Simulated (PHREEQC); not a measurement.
PHREEQC input (ion-association model, phreeqc.dat):

```
SOLUTION 1
  temp 25
  units mmol/kgw
  pH 7 charge
  F 136.9
  Na 15
  Si 19.8
  N(-3) 39.6
END
```

Output (species under 1e-12 mol/kgw left out):

```
Initial solution 1.

-----------------------------Solution composition------------------------------

	Elements           Molality       Moles

	F                 1.369e-01   1.369e-01
	N(-3)             3.960e-02   3.960e-02
	Na                1.500e-02   1.500e-02
	Si                1.980e-02   1.980e-02

----------------------------Description of solution----------------------------

                                       pH  =   3.796      Charge balance
                                       pe  =   4.000
    Specific Conductance (µS/cm,  25°C)  = 3891
                        Density (g/cm³)  =   0.99967
                               Volume (L)  =   1.00455
                        Activity of water  =   0.998
                 Ionic strength (mol/kgw)  =   7.451e-02
                       Mass of water (kg)  =   1.000e+00
                 Total alkalinity (eq/kg)  =  -8.230e-02
                       Temperature (°C)  =  25.00
                  Electrical balance (eq)  =  -1.409e-10
 Percent error, 100*(Cat-|An|)/(Cat+|An|)  =  -0.00
                               Iterations  =  16
                                  Total H  = 1.111740e+02
                                  Total O  = 5.550623e+01

----------------------------Distribution of species----------------------------

                                               Log       Log       Log    mole V
   Species          Molality    Activity  Molality  Activity     Gamma  cm³/mol

   H+              1.910e-04   1.599e-04    -3.719    -3.796    -0.077      0.00
   OH-             8.065e-11   6.319e-11   -10.093   -10.199    -0.106     -3.80
   H2O             5.551e+01   9.984e-01     1.744    -0.001     0.000     18.07
F             1.369e-01
   SiF6-2          1.980e-02   8.168e-03    -1.703    -2.088    -0.384     43.48
   F-              1.496e-02   1.172e-02    -1.825    -1.931    -0.106     -1.09
   HF              2.763e-03   2.811e-03    -2.559    -2.551     0.007     12.50
   HF2-            1.584e-04   1.264e-04    -3.800    -3.898    -0.098     22.29
   NaF             7.934e-05   8.071e-05    -4.101    -4.093     0.007      7.26
N(-3)         3.960e-02
   NH4+            3.960e-02   3.048e-02    -1.402    -1.516    -0.114     18.15
   NH3             1.068e-07   1.086e-07    -6.972    -6.964     0.007     24.42
Na            1.500e-02
   Na+             1.492e-02   1.197e-02    -1.826    -1.922    -0.096     -1.15
   NaF             7.934e-05   8.071e-05    -4.101    -4.093     0.007      7.26
Si            1.980e-02
   SiF6-2          1.980e-02   8.168e-03    -1.703    -2.088    -0.384     43.48
   H4SiO4          3.109e-06   3.163e-06    -5.507    -5.500     0.007     52.08
   H3SiO4-         3.692e-12   2.916e-12   -11.433   -11.535    -0.102     28.20

------------------------------Saturation indices-------------------------------

  Phase               SI** log IAP   log K(298 K,   1 atm)

  Chalcedony       -1.95     -5.50   -3.55  SiO2
  H2(g)           -15.64    -18.74   -3.10  H2
  H2O(g)           -1.50     -0.00    1.50  H2O
  NH3(g)           -8.76     -6.96    1.80  NH3
  O2(g)           -52.00    -54.90   -2.89  O2
  Quartz           -1.52     -5.50   -3.98  SiO2
  SiO2(a)          -2.79     -5.50   -2.71  SiO2

**For a gas, SI = log10(fugacity). Fugacity = pressure * phi / 1 atm.
  For ideal gases, phi = 1.
```

This is a speciation only: nothing precipitates in the calculation. SiF6-2 is the database's only silicon fluoride. Rows of some solids may be left out of the saturation table. The pe isn't typed and stays at its default of 4, so the indices of metals, sulfur and redox gases mean little. The printed conductance leaves out ions that have no diffusion coefficient in the database.
